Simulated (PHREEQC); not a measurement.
Solution (50 °C): 0.0014 mol Ag2SO4, 0.18 mol HF and 0.11 mol Cu(NO3)2 per kg of water. Closed to the air; pH follows from the charge balance.

The numbers come from PHREEQC with the ion-association model, wateq4f.dat.

Task: Give the saturation index SI = log(IAP/K) of Cu(OH)2 (Cu(OH)2), Tenorite (CuO), Chalcanthite (CuSO4:5H2O), CuF2:2H2O (CuF2:2H2O), before anything precipitates. Which could form?

Result: Cu(OH)2 -5.49; Tenorite -4.46; Chalcanthite -3.01; CuF2:2H2O -1.45. All of them are undersaturated. (pH 1.93.)

wateq4f.dat counts part of the HF as a dimer, H2F2, which phreeqc.dat doesn't know; its constant is uncertain. At this temperature some constants are extrapolated from 25 °C, and those without enthalpy data are left unchanged.

A positive SI says that a solid can form, not how fast.
